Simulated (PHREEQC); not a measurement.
HF is added in steps, without added water, to 1 kg of water holding 0.026 mol CuCl2, 3.1e-05 mol HNO3 and 0.096 mol Na2SO4, at 25 °C. O2 is buffered at 0.21 atm. The system is closed to CO2. Only these solids could form: Cu(OH)2, Brochantite, Antlerite, Atacamite, Cu2(OH)3NO3, Halite, Mirabilite, Chalcanthite, CuF2:2H2O.

Base run: PHREEQC, ion-association model, wateq4f.dat. Each further column changes one thing. The table gives pH.

```
HF added (mol)  base  temperature from 25 to 45 °C  HNO3 replaced by Pb(NO3)2 at the same molality  Na2SO4 left out  no solid may form
--------------  ----  ----------------------------  ----------------------------------------------  ---------------  -----------------
0               4.33                          4.29                                            4.33             4.23               4.83
0.029           2.60                          2.73                                            2.60             2.36               2.60
0.0725          2.38                          2.49                                            2.38             2.15               2.38
0.116           2.26                          2.36                                            2.27             2.05               2.26
0.145           2.21                          2.31                                            2.21             2.00               2.21
0.174           2.17                          2.26                                            2.17             1.96               2.17
0.2175          2.12                          2.20                                            2.12             1.92               2.12
0.261           2.08                          2.15                                            2.08             1.88               2.08
0.29            2.05                          2.12                                            2.05             1.86               2.05
```

wateq4f.dat counts part of the HF as a dimer, H2F2, which phreeqc.dat doesn't know; its constant is uncertain. Away from 25 °C the constants follow the database's enthalpies or fits; those with neither stay at their 25 °C values. In at least one series the solution becomes supersaturated in solids that the run did not let form, among them Brochantite, Antlerite, Atacamite. Solids allowed in the column 'HNO3 replaced by Pb(NO3)2 at the same molality': PbF2, Matlockite, Cu(OH)2, Brochantite, Antlerite, Atacamite, Cu2(OH)3NO3, Litharge, Anglesite, Cotunnite, Laurionite, Larnakite, Halite, Mirabilite, Chalcanthite, CuF2:2H2O. Solids allowed in the column 'Na2SO4 left out': Cu(OH)2, Atacamite, Cu2(OH)3NO3, CuF2:2H2O.
